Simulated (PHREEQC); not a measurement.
0.031 g of hydrous ferric oxide (600 m²/g; 0.2 weak and 0.005 strong sites per Fe, Dzombak-Morel constants, diffuse double layer) in 1 kg of water with 0.05 mol/kgw of an inert sodium salt and 2.5e-06 mol CuSO4, at 25 °C; the pH is set by adding NaOH or the inert anion's acid. Oxygen is held at 0.21 atm. No CO2 enters from the air. Precipitation was switched off in this run.

The series has 13 steps of pH, from 4 to 12.

Model: ion-association model, wateq4f.dat, run in PHREEQC.

Near which pH is half of the S sorbed, and on which side is more sorbed?

Near pH 5.6, with more sorbed at lower pH.

Near which pH is half of the Cu sorbed, and on which side is more sorbed?

Near pH 5.5, with more sorbed at higher pH.

The database's constant for dissolved Cu(OH)2 is higher than later reviews accept.
